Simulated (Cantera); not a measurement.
A perfectly stirred reactor is fed with 6.37 % C2H6, 15.9 % O2, 77.7 % N2, equivalence ratio 1.4, at 6.71 atm; it is adiabatic with a 698 K inlet, and is followed from long to short residence time, starting on the burning branch (τ in s: 0.37, 0.14, 0.052, 0.02, 0.0074, 0.0028, 0.0011, 0.0004, 0.00015, 5.7e-05, 2.1e-05, 8.1e-06).

Computed with Cantera and GRI-Mech 3.0 (53 species, 325 reactions).

Question: Predict: blow-out, bracketed by the residence times tried; x(C2H6) at τ = 0.370 s; x(O2) at τ = 0.370 s; x(C2H2) at τ = 0.370 s; x(H) at τ = 0.370 s; x(H2O) at τ = 0.370 s; x(C2H6) at τ = 1.10 ms; x(O2) at τ = 1.10 ms; x(C2H2) at τ = 1.10 ms; x(H) at τ = 1.10 ms; x(H2O) at τ = 1.10 ms.

Answer: 
```
Quantity                                                                       Result
------------------------------------------------  -----------------------------------
blow-out, bracketed by the residence times tried  burning at 0.150 ms, out at 57.0 µs
x(C2H6) at τ = 0.370 s                                                        7.26e-8
x(O2) at τ = 0.370 s                                                          1.22e-5
x(C2H2) at τ = 0.370 s                                                        1.55e-5
x(H) at τ = 0.370 s                                                          0.000306
x(H2O) at τ = 0.370 s                                                           0.131
x(C2H6) at τ = 1.10 ms                                                        2.05e-5
x(O2) at τ = 1.10 ms                                                          0.00151
x(C2H2) at τ = 1.10 ms                                                        0.00129
x(H) at τ = 1.10 ms                                                          0.000746
x(H2O) at τ = 1.10 ms                                                           0.132
```
